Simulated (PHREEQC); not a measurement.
Make-up at 20 °C: 2.3 mmol/kgw SrCl2, 0.3 mmol/kgw CO2, 1.5 mmol/kgw MgSO4 and 0.036 mmol/kgw KOH. Closed to the air; pH follows from the charge balance.

Equilibrium calculation in PHREEQC: ion-association model, wateq4f.dat.

Precipitation was switched off in this run.

Order these C species by the share of C that they hold, largest first: HCO3-, SrHCO3+, CO2, MgHCO3+.

CO2 (87 %), HCO3- (13 %), SrHCO3+ (0.23 %), MgHCO3+ (0.13 %)

The pH is 5.51 and the ionic strength 0.0116 mol/kgw. Examples of supersaturated solids here: Celestite. Others may be too.
